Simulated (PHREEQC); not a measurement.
# Spent oxide etchant: speciation

Dissolve 3.7 mmol/kgw NH4HF2, 62 mmol/kgw (NH4)2SiF6 and 3.2 mmol/kgw HCl at 20 °C. Closed to the air; pH follows from the charge balance.

Model: ion-association model, wateq4f.dat, run in PHREEQC.

Question: Give the saturation index SI = log(IAP/K) of SiO2(a) (SiO2), Quartz (SiO2), Chalcedony (SiO2), before anything precipitates. Which could form?

Answer: SiO2(a) -2.08; Quartz -0.78; Chalcedony -1.23. All of them are undersaturated. (pH 2.75.)

SiF6-2 is the database's only silicon fluoride.

A positive SI says that a solid can form, not how fast.
